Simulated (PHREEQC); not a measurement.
Solution (20 °C): 9 mmol/kgw ZnCl2, 8.8 mmol/kgw NaCl and 0.22 mmol/kgw FeSO4. Closed to the air; pH follows from the charge balance.

Model: ion-association model, phreeqc.dat, run in PHREEQC.

Q: Give the saturation index SI = log(IAP/K) of Halite (NaCl), Zn(OH)2(e) (Zn(OH)2), Melanterite (FeSO4:7H2O), before anything precipitates. Which could form?

A: Halite -5.35; Zn(OH)2(e) -2.65; Melanterite -5.82. All of them are undersaturated. (pH 5.60.)

A positive SI says that a solid can form, not how fast.
